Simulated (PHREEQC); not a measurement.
Make-up at 25 °C: 29 mmol/kgw TMAH and 3 mmol/kgw K3PO4. Closed to the air; pH follows from the charge balance.

The numbers come from PHREEQC with the ion-association model, phreeqc.dat.

Each row changes one thing in this solution. No solid was allowed to form.

```tsv
case	pH	ionic strength (mol/kgw)
as made	12.38	0.0455
K3PO4 left out	12.38	0.0290
TMAH left out	11.35	0.0129
diluted 5-fold with water	11.75	0.00855
TMAH replaced by (CH3)4NF at the same molality	11.29	0.0421
diluted 10-fold with water	11.46	0.00419
TMAH from 0.029 to 0.0029 mol/kgw	11.64	0.0165
K3PO4 from 0.003 to 0.0006 mol/kgw	12.38	0.0323
```

(CH3)4N+ isn't in the database: it is added as a free cation with an ion size of 4 Å.
